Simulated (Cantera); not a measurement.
A closed system holds: 1 mol Si, 4.6 mol HBr, 0.67 mol H2, at 923.15 K and 0.100 bar.

Equilibrium computed with Cantera from the NASA thermochemical tables; the gas is ideal and each condensed phase is pure. The tables' values for SiBr3 are old estimates; treat these amounts as uncertain. Rates play no part.

```json
[
 {"species": "HBr", "before": "0.143", "after": "0.456"},
 {"species": "H2", "before": "0.623", "after": "0.339"},
 {"species": "SiBr2", "before": "1.25e-5", "after": "0.171"},
 {"species": "SiBr4", "before": "0.232", "after": "0.00818"},
 {"species": "Br", "before": "4.81e-7", "after": "0.0133"},
 {"species": "SiBr3", "before": "7.86e-5", "after": "0.0108"},
 {"species": "H", "before": "<1e-9", "after": "0.000164"},
 {"species": "SiBr", "before": "<1e-9", "after": "5.36e-5"},
 {"species": "Br2", "before": "5.00e-9", "after": "4.70e-5"},
 {"species": "SiHBr3", "before": "0.00206", "after": "0.000646"},
 {"species": "SiH2Br2", "before": "8.59e-6", "after": "2.46e-5"}
]
```
Gas species are given as mole fractions.

### Question
Which change was made?
A) temperature from 923.15 K to 500 K
B) temperature from 923.15 K to 473.15 K
C) temperature from 923.15 K to 1223 K
D) temperature from 923.15 K to 1648.15 K

### Answer
D, temperature from 923.15 K to 1648.15 K. The tables' values for SiBr3, SiBr are old estimates; treat these amounts as uncertain
